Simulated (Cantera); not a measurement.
Reactions in the system Ca-N-O

Standard-state values (1 bar) from the NASA 1993 polynomials, evaluated with Cantera. Values are per mole of reaction as written; species without (g) are pure solids or liquids, kept so even where they would boil at 1 bar.

3 CaO + N2O(g) ⇌ 3 Ca(g) + 2 NO2(g)

| T (K) | ΔH° (kJ) | ΔS° (J/K) | ΔG° (kJ) | log10 K |
|---|---|---|---|---|
| 1098 | 2390.0 | 554.7 | 1781.0 | -84.72 |
| 1123 | 2388.8 | 553.6 | 1767.1 | -82.19 |
| 1148 | 2387.6 | 552.5 | 1753.3 | -79.77 |
| 1173 | 2386.3 | 551.4 | 1739.5 | -77.46 |
| 1198 | 2385.1 | 550.4 | 1725.7 | -75.24 |
